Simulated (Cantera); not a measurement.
Input: 1 mol CCl₄, 0.059 mol HCl, 0.056 mol F₂, at 3023 K and 42.0 Torr.

Equilibrium computed with Cantera from the NASA thermochemical tables; the gas is ideal and each condensed phase is pure. Candidate condensed phases: C, C₆H₆, C₇H₈, C₈H₁₈; 118 gas species. The tables' values for CCl are old estimates; treat these amounts as uncertain. The numbers say what is thermodynamically allowed, not how fast it happens.

Base state: Cl 0.958, F 0.0164, HF 0.00796, C₃ 0.00711, HCl 0.00440, CF 0.00199, H 0.00160, C 0.00112 (mole fractions); condensed: C(graphite).

**Question.** What changes in the equilibrium state with this change: CCl₄ replaced by C₂F₆?

**Answer.** 
```tsv
species	before	after
F	0.0164	0.722
CF₂	8.18e-5	0.158
CF	0.00199	0.0876
Cl	0.958	0.0110
HF	0.00796	0.0110
CF₄	<1e-9	0.000177
CF₃	1.01e-8	0.000855
C₂Cl₂	2.43e-5	3.20e-9
C(graphite), mol	0.886	0.545
```
The feed counts by its element totals alone.

**Question.** What changes in the equilibrium state with this change: temperature from 3023 K to 650 K?

**Answer.** 
| species | before | after |
|---|---|---|
| Cl₂ | 0.000519 | 0.847 |
| CCl₄ | <1e-9 | 0.100 |
| HCl | 0.00440 | 0.0312 |
| Cl | 0.958 | 5.05e-7 |
| F | 0.0164 | <1e-9 |
| CF₄ | <1e-9 | 0.00889 |
| C₃ | 0.00711 | <1e-9 |
| CCl₃F | <1e-9 | 0.00563 |
| CCl₂F₂ | <1e-9 | 0.00369 |
| C(graphite), mol | 0.886 | 0.770 |
Condensed phases not in the tables: fluorocarbon polymer. Gases not in the tables: C₂F₆ and larger saturated fluorocarbons, chlorinated aromatics.
